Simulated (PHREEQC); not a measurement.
0.33 mol of Quartz (SiO2) reacts with 1 kg of water holding 0.00015 mol/kgw CO2 at 80 °C by the database's rate law, with 2.4 m² per mol, salt factor 1. Oxygen alone is held at its pressure in air (log pO2 = -0.68). The system is closed to CO2. Precipitation was switched off in this run.

Base run: PHREEQC, ion-association model, phreeqc.dat. Each further column changes one thing. The table gives dissolved Si (mol/kgw).

```
time (s)     base  surface area ten times larger  temperature from 80 to 95 °C
--------  -------  -----------------------------  ----------------------------
1250000   5.71e-6                        5.43e-5                       1.97e-5
3750000   1.69e-5                       0.000146                       5.76e-5
5000000   2.24e-5                       0.000184                       7.57e-5
6250000   2.79e-5                       0.000219                       9.33e-5
8750000   3.86e-5                       0.000277                      0.000127
1.12e7    4.91e-5                       0.000323                      0.000159
1.25e7    5.42e-5                       0.000343                      0.000174
1.38e7    5.93e-5                       0.000360                      0.000189
1.62e7    6.93e-5                       0.000390                      0.000218
1.88e7    7.91e-5                       0.000413                      0.000245
2.00e7    8.39e-5                       0.000423                      0.000258
```

At this temperature some constants are extrapolated from 25 °C, and those without enthalpy data are left unchanged.
